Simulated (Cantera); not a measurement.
Source: NASA polynomial tables (part measured, part estimated), evaluated in Cantera. Values are per mole of reaction as written; species without (g) are pure solids or liquids, kept so even where they would boil at 1 bar. TiC: taken at fixed stoichiometry.

8 TiCl3(g) + CCl4(g) ⇌ TiC + 7 TiCl4

| T (K) | ΔH° (kJ) | ΔS° (J/K) | ΔG° (kJ) | log10 K |
|---|---|---|---|---|
| 300 | -1402.3 | -1051.6 | -1086.8 | 189.22 |
| 375 | -1374.7 | -969.6 | -1011.1 | 140.84 |
| 400 | -1366.0 | -947.1 | -987.2 | 128.91 |
| 425 | -1357.5 | -926.4 | -963.8 | 118.45 |
| 450 | -1349.2 | -907.3 | -940.9 | 109.21 |
| 475 | -1340.9 | -889.5 | -918.4 | 100.99 |
| 500 | -1332.8 | -872.8 | -896.4 | 93.64 |
| 525 | (withheld) | (withheld) | (withheld) | (withheld) |
| 550 | (withheld) | (withheld) | (withheld) | (withheld) |

What belongs in the gaps?


- 525, ΔH° (kJ): -1324.7
- 525, ΔS° (J/K): -857.1
- 525, ΔG° (kJ): -874.8
- 525, log10 K: 87.03
- 550, ΔH° (kJ): -1316.7
- 550, ΔS° (J/K): -842.2
- 550, ΔG° (kJ): -853.5
- 550, log10 K: 81.06
